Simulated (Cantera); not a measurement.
# Thermodynamics of silicon carbide growth, feed (CH₃)₂SiCl₂ + H₂ + C₃H₈

Charge: 1 mol (CH₃)₂SiCl₂, a varied amount of H₂, 0.0054 mol C₃H₈, at 30000 Pa.

Method: chemical equilibrium by Gibbs-energy minimisation in Cantera with the NASA 1993 tables (ideal gas, pure condensed phases). Candidate condensed phases: C, C₆H₆, C₇H₈, C₈H₁₈, Si, SiC; 109 gas species. The feed counts by its element totals alone. The tables' values for SiCl₃ are old estimates. Equilibrium is a limit: real reactors are often held back by kinetics, nucleation or transport.

**Question.** Map the stable condensed phases over T = 1373, 1473, 1573, 1673, 1773, 1873, 1973, 2073, 2173, 2273, 2373 K and n(H₂) in mol = 12, 43, 73, 100, 130, 170, 200, 230, 260, 290, 320.

**Answer.** 
```
T in K \ n(H₂) in mol
          12  43  73 100 130 170 200 230 260 290 320
   2373    A   A   A   B   B   B   B   B   B   B   B
   2273    A   A   A   A   A   B   B   B   B   B   B
   2173    A   A   A   A   A   A   A   A   B   B   B
   2073    A   A   A   A   A   A   A   A   A   A   A
   1973    A   A   A   A   A   A   A   A   A   A   A
   1873    A   A   A   A   A   A   A   A   A   A   A
   1773    A   A   A   A   A   A   A   A   A   A   A
   1673    A   A   A   A   A   A   A   A   A   A   A
   1573    A   A   A   A   A   A   A   A   A   A   A
   1473    A   A   A   A   A   A   A   A   A   A   A
   1373    A   A   A   A   A   A   A   A   A   A   A
```
A: C + SiC; B: SiC.
